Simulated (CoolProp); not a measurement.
The fluid at 298.15 K and 6.74 MPa flows at 1.8 m/s in a round tube of 12.7 mm bore and 0.25 µm roughness, fully developed (64/Re and Nu = 3.66 if laminar; Colebrook and Gnielinski if turbulent). The same conditions are run with several fluids, on thermodynamics alone (safety and materials aside).

Model: reference Helmholtz-energy equation of state of each fluid (CHF3 (R23): Penoncello 2003; R1234yf: Lemmon 2022; R152A: Outcalt 1996; R124: de Vries 1995; n-butane: Bücker 2006), in CoolProp.

```tsv
fluid	Reynolds number	Darcy friction factor	pressure drop (Pa/m)	heat-transfer coefficient (W/(m² K))	mass flow (kg/h)
CHF3 (R23)	297000	0.0147	1670	4650	731
R1234yf	153000	0.0166	2400	3280	928
R152A	118000	0.0175	2050	3850	755
R124	113000	0.0176	3120	3080	1140
n-butane	77300	0.0191	1420	3140	479
```

Transport values come from each fluid's own correlations; those of R1234yf, R152A, R124 are estimates that may be off by 10 % or more.
